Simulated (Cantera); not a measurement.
A closed system holds: 1 mol Ti(NMe2)4, 0.22 mol O2, at 0.100 bar.

Method: chemical equilibrium by Gibbs-energy minimisation in Cantera with the NASA 1993 tables (ideal gas, pure condensed phases). Candidate condensed phases: C, C6H6, C7H8, C8H18, H2O, Ti, TiC, TiN, TiO, TiO2, Ti2O3, Ti3O5, Ti4O7; 139 gas species. The feed counts by its element totals alone. TiC: taken at fixed stoichiometry. Kinetics and transport are ignored.

### Question
At 1600 K, list the 6 most abundant gas species with their mole fractions, and the condensed phases.

### Answer
H2 0.830, N2 0.138, CO 0.0305, HCN 0.000693, H 0.000157, CH4 0.000113. Condensed: C(graphite) + TiC(s).
